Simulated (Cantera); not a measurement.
A closed system holds: 1 mol Ti, 0.69 mol NH3, held at 1627 °C and 0.0120 bar.

Method: chemical equilibrium by Gibbs-energy minimisation in Cantera with the NASA 1993 tables (ideal gas, pure condensed phases). Candidate condensed phases: Ti, TiN; 10 gas species. Mutual solubility and eutectic melting of coexisting phases are not modelled. TiN: taken at fixed stoichiometry. Condensed phases not in the tables: Ti2N, N, O or C dissolved in the metal. Kinetics and transport are ignored.

Base state: H2 0.993, H 0.00722, Ti 0.000202 (mole fractions); condensed: Ti(β) + TiN(s).

What changes in the equilibrium state with this change: temperature from 1627 °C to 927 °C?


| species | before | after |
|---|---|---|
| H2 | 0.993 | 1.000 |
| H | 0.00722 | 1.80e-6 |
| Ti | 0.000202 | <1e-9 |
| Ti(β), mol | 0.310 | 0.310 |
| TiN(s), mol | 0.690 | 0.690 |

What changes in the equilibrium state with this change: temperature from 1627 °C to 852 °C?


```tsv
species	before	after
H2	0.993	1.00
H	0.00722	4.06e-7
Ti	0.000202	<1e-9
Ti(β), mol	0.310	0
TiN(s), mol	0.690	0.690
Ti(α), mol	0	0.310
```

What changes in the equilibrium state with this change: temperature from 1627 °C to 1000 °C?


```tsv
species	before	after
H2	0.993	1.000
H	0.00722	6.51e-6
Ti	0.000202	<1e-9
Ti(β), mol	0.310	0.310
TiN(s), mol	0.690	0.690
```
